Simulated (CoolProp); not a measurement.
A simple Rankine cycle with R1234yf: condensing at 288.15 K, boiler at 1.9 MPa, turbine inlet 341.8 K, turbine efficiency 0.75, pump efficiency 0.8, no recuperator. Each further row changes one setting.

The numbers come from the reference Helmholtz-energy equation of state, Lemmon 2022 in CoolProp.

```
case                             thermal efficiency (%)  net work (kJ/kg)  heat in (kJ/kg)  turbine exit temperature (K)  volume ratio over the turbine
-------------------------------  ----------------------  ----------------  ---------------  ----------------------------  -----------------------------
as stated                                           8.9              16.1              180                             …                           4.38
turbine inlet 361.8 K                                 …              18.8              207                             …                           4.06
condensing temperature 280.15 K                    10.2              19.5                …                         293.1                           5.64
boiler pressure 1.33 MPa                            7.0              13.5              193                         315.1                              …
turbine efficiency 0.65                               …              13.7              180                         301.4                           4.43
```

Problem. Fill in the missing entries.

Solution. 
- as stated, turbine exit temperature (K): 299.0
- turbine inlet 361.8 K, thermal efficiency (%): 9.1
- turbine inlet 361.8 K, turbine exit temperature (K): 323.5
- condensing temperature 280.15 K, heat in (kJ/kg): 191
- boiler pressure 1.33 MPa, volume ratio over the turbine: 2.75
- turbine efficiency 0.65, thermal efficiency (%): 7.6
